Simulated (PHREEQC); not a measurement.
Predominance of Fe at 25 °C: total Fe 2e-06 mol/kgw, Cl 0.0017, in an inert sodium salt; pH is set by adding NaOH or an inert acid, and the ionic strength runs from 0.11 to 0.25 mol/kgw over the map. No CO2 enters from the air. The second axis is pe, inside the stability field of water, with full redox equilibrium. Solids allowed: Hematite, Magnetite. Others were left out.  Each point names the form that holds most of the Fe.

Model: ion-association model, wateq4f.dat, run in PHREEQC.

### Question
At pe = 3, how does the predominant form change with pH (grid from 1 to 13, step 1)?

### Answer
Fe+2 at pH 1 to 4; Hematite (solid) at pH 5 to 13.

### Question
At pe = 12, how does the predominant form change with pH (grid from 1 to 8, step 1)?

### Answer
Fe+2 at pH 1; Hematite (solid) at pH 2 to 8.

Phases and species missing from the database can't appear, and slow reactions may keep a real system off this map.  Solid Fe(OH)2 and iron metal are not in the database. Bromine and chlorine redox is not in the database.
